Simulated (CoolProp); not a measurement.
A simple Rankine cycle with isopentane: condensing at 321.15 K, boiler at 2.09 MPa, turbine inlet 444.8 K, turbine efficiency 0.75, pump efficiency 0.7, no recuperator. Each further row changes one setting.

The numbers come from the reference Helmholtz-energy equation of state, Lemmon 2006 in CoolProp. It is a short technical equation, of lower accuracy than the large ones.

| case | thermal efficiency (%) | net work (kJ/kg) | heat in (kJ/kg) | turbine exit temperature (K) | volume ratio over the turbine |
|---|---|---|---|---|---|
| as stated | 12.9 | 68.2 | 528 | 388.6 | 13.2 |
| turbine inlet 464.8 K | 12.7 | 74.4 | 584 | 412.0 | 12.4 |
| condensing temperature 313.15 K | 13.9 | 75.8 | 547 | 384.4 | 16.8 |
| boiler pressure 1.46 MPa | 11.4 | 63.0 | 551 | 402.0 | 8.19 |
| turbine efficiency 0.65 | 11.1 | 58.5 | 528 | 393.2 | 13.4 |
